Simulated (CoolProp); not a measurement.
A single-stage vapour-compression cycle with the fluid: evaporating at 329.15 K (dew point), condensing at 358.15 K (bubble point), superheat 2 K, subcooling 0 K, compressor efficiency 0.65, no pressure losses. The same conditions are run with several fluids, on thermodynamics alone (safety and materials aside).

Computed with CoolProp (reference Helmholtz-energy equation of state of each fluid (R11: Jacobsen 1992; fluoroethane (R161): Wu 2012; R236EA: Rui 2013; R1234ze(Z): Akasaka 2019; R1336mzz(E): Akasaka 2023; benzene: Thol 2012)).

Problem. Rank R11, fluoroethane (R161), R236EA, R1234ze(Z), R1336mzz(E), benzene by cooling COP, highest first.

Solution. benzene (6.82), R11 (6.60), R1234ze(Z) (6.22), R236EA (5.85), R1336mzz(E) (5.71), fluoroethane (R161) (5.22)

| fluid | pressure ratio | discharge temperature (K) | refrigerating effect (kJ/kg) | volumetric capacity (kJ/m³) |
|---|---|---|---|---|
| R11 | 2.10 | 371.3 | 143 | 2150 |
| fluoroethane (R161) | 1.82 | 374.1 | 199 | 9520 |
| R236EA | 2.09 | 358.7 | 99.9 | 3450 |
| R1234ze(Z) | 2.09 | 365.5 | 146 | 3230 |
| R1336mzz(E) | 2.10 | 359.1 | 88.6 | 3180 |
| benzene | 2.60 | 374.4 | 359 | 470 |
